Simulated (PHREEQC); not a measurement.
Part of a PHREEQC output (ion-association model, phreeqc.dat) (species under 1e-09 mol/kgw left out):

```
Initial solution 1.

-----------------------------Solution composition------------------------------

	Elements           Molality       Moles

	K                 1.326e-01   1.326e-01
	P                 1.263e-01   1.263e-01

----------------------------Description of solution----------------------------

                                       pH  =   5.539      Charge balance
                                       pe  =   4.000
    Specific Conductance (µS/cm,  25°C)  = 11417
                        Density (g/cm³)  =   1.00905
                               Volume (L)  =   1.00830
                        Activity of water  =   0.996
                 Ionic strength (mol/kgw)  =   1.380e-01
                       Mass of water (kg)  =   1.000e+00
                 Total alkalinity (eq/kg)  =   6.300e-03
                       Temperature (°C)  =  25.00
                  Electrical balance (eq)  =  -2.236e-11
 Percent error, 100*(Cat-|An|)/(Cat+|An|)  =  -0.00
                               Iterations  =   8
                                  Total H  = 1.112587e+02
                                  Total O  = 5.601142e+01

----------------------------Distribution of species----------------------------

                                               Log       Log       Log    mole V
   Species          Molality    Activity  Molality  Activity     Gamma  cm³/mol

   H+              3.560e-06   2.892e-06    -5.449    -5.539    -0.090      0.00
   OH-             4.731e-09   3.485e-09    -8.325    -8.458    -0.133     -3.64
   H2O             5.551e+01   9.956e-01     1.744    -0.002     0.000     18.07
K             1.326e-01
   K+              1.321e-01   9.778e-02    -0.879    -1.010    -0.131      9.28
   KHPO4-          4.909e-04   3.774e-04    -3.309    -3.423    -0.114     38.59
P             1.263e-01
   H2PO4-          1.199e-01   9.219e-02    -0.921    -1.035    -0.114     33.68
   HPO4-2          5.851e-03   1.980e-03    -2.233    -2.703    -0.471      7.99
   KHPO4-          4.909e-04   3.774e-04    -3.309    -3.423    -0.114     38.59
   H3PO4           3.802e-05   3.925e-05    -4.420    -4.406     0.014     47.41
   PO4-3           4.317e-09   3.086e-10    -8.365    -9.511    -1.146    -20.49

------------------------------Saturation indices-------------------------------

  Phase               SI** log IAP   log K(298 K,   1 atm)

  H2(g)           -19.13    -22.23   -3.10  H2
  H2O(g)           -1.50     -0.00    1.50  H2O
  O2(g)           -45.04    -47.93   -2.89  O2

**For a gas, SI = log10(fugacity). Fugacity = pressure * phi / 1 atm.
  For ideal gases, phi = 1.
```

### Question
What share of the P does its main species hold, and what mean charge does dissolved P carry?

### Answer
H2PO4- holds 95 % of the P; over all its species the charge per P is -1.05.

Precipitation was switched off in this run. Rows of some solids may be left out of the saturation table. The pe isn't typed and stays at its default of 4, so the indices of metals, sulfur and redox gases mean little.
